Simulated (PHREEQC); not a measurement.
Consider water at 25 °C with 0.11 mol H2SiF6 per kg of water. Closed to the air; pH follows from the charge balance.

Computed with PHREEQC (ion-association model, phreeqc.dat).

Q: Give the saturation index SI = log(IAP/K) of Chalcedony (SiO2), SiO2(a) (SiO2), Quartz (SiO2), before anything precipitates. Which could form?

A: Chalcedony +0.86; SiO2(a) +0.02; Quartz +1.29. Supersaturated: Chalcedony, SiO2(a), Quartz. (pH 0.77.)

SiF6-2 is the database's only silicon fluoride.
